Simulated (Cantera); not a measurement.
Input (Python, Cantera) and output of one run.

```python
import numpy as np
import cantera as ct

gas_names = """
    N2O OH NH3
""".split()
cond_names = """
    V(cr) V(L) VO(s) VO(L)
""".split()


# ... load() reads the species with a 1 bar reference pressure and builds the phases ...
species = {s.name: s for s in load("nasa_gas.yaml", gas_names) + load("nasa_condensed.yaml", cond_names)}
# Each term lists the table entries of one substance; the one whose range holds T is used.
reactions = {
    '7 V + N2O(g) + 6 OH(g) = 2 NH3(g) + 7 VO':
        [(-7, ['V(cr)', 'V(L)']), (-1, ['N2O']), (-6, ['OH']), (2, ['NH3']), (7, ['VO(s)', 'VO(L)'])],
}


def pick(names, T):
    return next(species[n] for n in names if species[n].thermo.min_temp <= T <= species[n].thermo.max_temp)


results = []
for label, terms in reactions.items():
    print(label)
    print("     T/K   dH/kJ  dS/(J/K)   dG/kJ   log10 K")
    for T in [300, 725, 775, 825, 875, 925]:
        used = [(nu, pick(names, T)) for nu, names in terms]
        dH = sum(nu * s.thermo.h(T) for nu, s in used) / 1e6
        dS = sum(nu * s.thermo.s(T) for nu, s in used) / 1e3
        dG = dH - T * dS / 1e3
        logK = -dG * 1e6 / (ct.gas_constant * T * np.log(10))
        results.append((label, T, dH, dS, dG, logK, [s.name for _, s in used]))
        print(f"{T:8g} {dH:8.1f} {dS:8.1f} {dG:8.1f} {logK:8.2f}")
```

It prints:

```
7 V + N2O(g) + 6 OH(g) = 2 NH3(g) + 7 VO
     T/K   dH/kJ  dS/(J/K)   dG/kJ   log10 K
     300  -3432.0   -866.0  -3172.2   552.32
     725  -3417.3   -839.5  -2808.6   202.35
     775  -3414.0   -835.2  -2766.8   186.47
     825  -3410.6   -830.9  -2725.1   172.54
     875  -3406.9   -826.6  -2683.7   160.20
     925  -3403.1   -822.3  -2642.4   149.22
```

Standard-state values (1 bar) from the NASA 1993 polynomials, evaluated with Cantera. VO: taken at fixed stoichiometry. Condensed species are held in their standard states even where they would react or evaporate.
